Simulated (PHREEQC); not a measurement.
Synthetic water in mg/L, 25 °C, pH 7.34, pe -0.3:

```json
[
 {"constituent": "Na", "mg/L": "158"},
 {"constituent": "K", "mg/L": "0.152"},
 {"constituent": "Ca", "mg/L": "184"},
 {"constituent": "Mg", "mg/L": "82.9"},
 {"constituent": "Cl", "mg/L": "304"},
 {"constituent": "S(6) as SO4", "mg/L": "389"},
 {"constituent": "Alkalinity as HCO3", "mg/L": "389"},
 {"constituent": "Ba", "mg/L": "2.75"},
 {"constituent": "Zn", "mg/L": "37.8"},
 {"constituent": "Mn(2)", "mg/L": "37.2"},
 {"constituent": "Fe(2)", "mg/L": "3.91"}
]
```

Na is adjusted to close the charge balance.
Valence states are taken as typed.

Model: ion-association model, wateq4f.dat, run in PHREEQC.

This is a speciation only: nothing precipitates in the calculation.

### Question
Order these Fe species by the share of Fe that they hold, largest first: FeCO3, FeHCO3+, Fe+2, FeCl+, FeSO4.

### Answer
Fe+2 (66 %), FeHCO3+ (19 %), FeSO4 (9.4 %), FeCO3 (4.0 %), FeCl+ (0.43 %)

### Question
Order these Ca species by the share of Ca that they hold, largest first: CaHCO3+, Ca+2, CaCO3, CaSO4.

### Answer
Ca+2 (84 %), CaSO4 (13 %), CaHCO3+ (3.0 %), CaCO3 (0.35 %)

The pH is 7.34 and the ionic strength 0.0297 mol/kgw. Saturation is exceeded, for instance for Rhodochrosite, Barite; the values hold only as long as no solid forms. The database's zinc carbonate complexes are estimates, stronger than later reviews accept.
